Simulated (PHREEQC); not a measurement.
Make-up at 25 °C: 0.23 mol KH2PO4 and 0.043 mol HCl per kg of water. It is in equilibrium with CO2 at log p = -3.5 (atm). Otherwise closed; pH follows from the charge balance.

Model: ion-association model, phreeqc.dat, run in PHREEQC.

This is a speciation only: nothing precipitates in the calculation.

Problem. Estimate the pH.

Solution. pH 2.68.

Problem. In which forms is P present?

Solution. H2PO4- 82 %, H3PO4 18 % of the P.
